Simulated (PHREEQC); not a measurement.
**Buffer: an equilibrium model**

Consider water at 25 °C with 14.4 mmol/kgw NaHCO3, 0.6 mmol/kgw KOH and 0.099 mmol/kgw NaCl. Closed to the air; pH follows from the charge balance.

Model: ion-association model, wateq4f.dat, run in PHREEQC.

Give the saturation index SI = log(IAP/K) of Nahcolite (NaHCO3), Natron (Na2CO3:10H2O), before anything precipitates. Which could form?

Nahcolite -3.27; Natron -5.95. All of them are undersaturated. (pH 8.78.)
